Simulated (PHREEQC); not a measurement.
Model water analysis in mg/kgw, 25 °C, pH 2.81, pe 11.4:

```csv
constituent,mg/kgw
Na,28
K,22.2
Ca,188
Mg,52.6
Cl,192
S(6) as SO4,651
Si as SiO2,0.711
Ba,2.2
```

Valence states are taken as typed.

Model: ion-association model, phreeqc.dat, run in PHREEQC.

This is a speciation only: nothing precipitates in the calculation.

Task: Order these S species by the share of S that they hold, largest first: MgSO4, NaSO4-, CaSO4, SO4-2, HSO4-.

Result: SO4-2 (70 %), CaSO4 (14 %), MgSO4 (8.2 %), HSO4- (6.8 %), NaSO4- (0.23 %)

The pH is 2.81 and the ionic strength 0.0249 mol/kgw. Examples of supersaturated solids here: Barite. Others may be too.
